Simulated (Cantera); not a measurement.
Predominance diagram of Cu at 1225 K against the partial pressures of O2 and F2 (log10, bar). Cantera with NASA thermochemical tables; ideal gases at 1 bar, condensed phases pure. Candidates: Cu(s), CuF2(l), CuO(s), Cu2O(s). Only these pure phases compete in this equilibrium. 

```
log p(F2) \ log p(O2)
        columns: -36, -33.4, -30.7, -28.1, -25.4, -22.8, -20.1, -17.5, -14.9, -12.2, -9.6, -6.9, -4.3, -1.6, 1
      1  A A A A A A A A A A A A A A A
   -0.5  A A A A A A A A A A A A A A A
     -2  A A A A A A A A A A A A A A A
   -3.5  A A A A A A A A A A A A A A A
     -5  A A A A A A A A A A A A A A A
   -6.5  A A A A A A A A A A A A A A A
     -8  A A A A A A A A A A A A A A A
   -9.5  A A A A A A A A A A A A A A A
    -11  A A A A A A A A A A A A A A A
  -12.5  A A A A A A A A A A A A A A A
    -14  A A A A A A A A A A A A A A B
  -15.5  A A A A A A A A A A A A C C B
    -17  D D D D D D D D D D D D C C B
  -18.5  D D D D D D D D D D D D C C B
    -20  D D D D D D D D D D D D C C B
```

A: CuF2(l); B: CuO(s); C: Cu2O(s); D: Cu(s).
